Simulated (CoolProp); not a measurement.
A single-stage vapour-compression cycle with the fluid: evaporating at 224.15 K (dew point), condensing at 284.15 K (bubble point), superheat 0 K, subcooling 2 K, compressor efficiency 0.9, no pressure losses. The same conditions are run with several fluids, on thermodynamics alone (safety and materials aside).

The numbers come from the reference Helmholtz-energy equation of state of each fluid (nitrous oxide: Lemmon 2006; R115: Lemmon 2016; chlorine: Thol 2021; ethane: Bücker 2006; R1234ze(E): Thol 2016; fluoroethane (R161): Wu 2012) in CoolProp.

Task: Rank nitrous oxide, R115, chlorine, ethane, R1234ze(E), fluoroethane (R161) by cooling COP, highest first.

Result: fluoroethane (R161) (2.68), chlorine (2.62), R1234ze(E) (2.60), R115 (2.33), nitrous oxide (2.24), ethane (2.16)

```json
[
 {"fluid": "nitrous oxide", "pressure ratio": "6.09", "discharge temperature (K)": "352.1", "refrigerating effect (kJ/kg)": "208", "volumetric capacity (kJ/m³)": "3670"},
 {"fluid": "R115", "pressure ratio": "9.60", "discharge temperature (K)": "284.1", "refrigerating effect (kJ/kg)": "72.3", "volumetric capacity (kJ/m³)": "395"},
 {"fluid": "chlorine", "pressure ratio": "10.5", "discharge temperature (K)": "418.3", "refrigerating effect (kJ/kg)": "240", "volumetric capacity (kJ/m³)": "461"},
 {"fluid": "ethane", "pressure ratio": "5.40", "discharge temperature (K)": "318.9", "refrigerating effect (kJ/kg)": "248", "volumetric capacity (kJ/m³)": "2590"},
 {"fluid": "R1234ze(E)", "pressure ratio": "14.4", "discharge temperature (K)": "295.9", "refrigerating effect (kJ/kg)": "138", "volumetric capacity (kJ/m³)": "189"},
 {"fluid": "fluoroethane (R161)", "pressure ratio": "10.6", "discharge temperature (K)": "333.3", "refrigerating effect (kJ/kg)": "318", "volumetric capacity (kJ/m³)": "488"}
]
```

The compression ends wet for: R115.
